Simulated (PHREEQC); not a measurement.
PHREEQC input (ion-association model, wateq4f.dat):

```
SOLUTION 1
  temp 20
  units mmol/kgw
  pH 3.11
  pe 10.3
  Na 34 charge
  K 0.609
  Ca 13.3
  Mg 4.7
  Cl 20
  S(6) 25.3
  Sr 0.306
END
```

Output:

```
Initial solution 1.

-----------------------------Solution composition------------------------------

	Elements           Molality       Moles

	Ca                1.330e-02   1.330e-02
	Cl                2.000e-02   2.000e-02
	K                 6.090e-04   6.090e-04
	Mg                4.700e-03   4.700e-03
	Na                3.184e-02   3.184e-02  Charge balance
	S(6)              2.530e-02   2.530e-02
	Sr                3.060e-04   3.060e-04

----------------------------Description of solution----------------------------

                                       pH  =   3.110
                                       pe  =  10.300
                        Activity of water  =   0.998
                 Ionic strength (mol/kgw)  =   8.524e-02
                       Mass of water (kg)  =   1.000e+00
                 Total alkalinity (eq/kg)  =  -1.544e-03
                       Temperature (°C)  =  20.00
                  Electrical balance (eq)  =   1.628e-15
 Percent error, 100*(Cat-|An|)/(Cat+|An|)  =   0.00
                               Iterations  =   9
                                  Total H  = 1.110140e+02
                                  Total O  = 5.560742e+01

----------------------------Distribution of species----------------------------

                                               Log       Log       Log    mole V
   Species          Molality    Activity  Molality  Activity     Gamma  cm³/mol

   H+              9.318e-04   7.762e-04    -3.031    -3.110    -0.079      0.00
   OH-             1.127e-11   8.733e-12   -10.948   -11.059    -0.111     (0)
   H2O             5.551e+01   9.985e-01     1.744    -0.001     0.000     18.05
Ca            1.330e-02
   Ca+2            8.712e-03   3.586e-03    -2.060    -2.445    -0.385     (0)
   CaSO4           4.563e-03   4.654e-03    -2.341    -2.332     0.009     (0)
   CaHSO4+         2.519e-05   1.994e-05    -4.599    -4.700    -0.101     (0)
   CaOH+           9.502e-13   7.656e-13   -12.022   -12.116    -0.094     (0)
Cl            2.000e-02
   Cl-             2.000e-02   1.555e-02    -1.699    -1.808    -0.109     (0)
H(0)          2.211e-30
   H2              1.105e-30   1.127e-30   -29.957   -29.948     0.009     (0)
K             6.090e-04
   K+              5.841e-04   4.541e-04    -3.234    -3.343    -0.109     (0)
   KSO4-           2.491e-05   1.991e-05    -4.604    -4.701    -0.097     (0)
Mg            4.700e-03
   Mg+2            2.962e-03   1.264e-03    -2.528    -2.898    -0.370     (0)
   MgSO4           1.738e-03   1.772e-03    -2.760    -2.751     0.009     (0)
   MgOH+           4.598e-12   3.729e-12   -11.337   -11.428    -0.091     (0)
Na            3.184e-02
   Na+             3.082e-02   2.446e-02    -1.511    -1.612    -0.100     (0)
   NaSO4-          1.013e-03   8.095e-04    -2.994    -3.092    -0.097     (0)
O(0)          1.466e-34
   O2              7.329e-35   7.474e-35   -34.135   -34.126     0.009     (0)
S(6)          2.530e-02
   SO4-2           1.725e-02   6.820e-03    -1.763    -2.166    -0.403     (0)
   CaSO4           4.563e-03   4.654e-03    -2.341    -2.332     0.009     (0)
   MgSO4           1.738e-03   1.772e-03    -2.760    -2.751     0.009     (0)
   NaSO4-          1.013e-03   8.095e-04    -2.994    -3.092    -0.097     (0)
   HSO4-           5.866e-04   4.625e-04    -3.232    -3.335    -0.103     (0)
   SrSO4           1.032e-04   1.053e-04    -3.986    -3.978     0.009     (0)
   CaHSO4+         2.519e-05   1.994e-05    -4.599    -4.700    -0.101     (0)
   KSO4-           2.491e-05   1.991e-05    -4.604    -4.701    -0.097     (0)
Sr            3.060e-04
   Sr+2            2.028e-04   8.404e-05    -3.693    -4.076    -0.383     (0)
   SrSO4           1.032e-04   1.053e-04    -3.986    -3.978     0.009     (0)
   SrOH+           6.977e-15   5.544e-15   -14.156   -14.256    -0.100     (0)

------------------------------Saturation indices-------------------------------

  Phase               SI** log IAP   log K(293 K,   1 atm)

  Brucite         -13.86      3.32   17.18  Mg(OH)2
  Celestite         0.38     -6.24   -6.62  SrSO4
  Epsomite         -2.89     -5.07   -2.18  MgSO4:7H2O
  Gypsum           -0.03     -4.61   -4.58  CaSO4:2H2O
  H2(g)           -26.82    -29.95   -3.13  H2
  H2O(g)           -1.64     -0.00    1.64  H2O
  Halite           -4.99     -3.42    1.57  NaCl
  Mirabilite       -4.04     -5.40   -1.35  Na2SO4:10H2O
  O2(g)           -31.27    -34.13   -2.85  O2
  Portlandite     -19.41      3.77   23.19  Ca(OH)2
  Thenardite       -5.22     -5.39   -0.17  Na2SO4

**For a gas, SI = log10(fugacity). Fugacity = pressure * phi / 1 atm.
  For ideal gases, phi = 1.
```

Precipitation was switched off in this run. Examples of supersaturated solids here: Celestite. Others may be too. Rows of some solids may be left out of the saturation table.
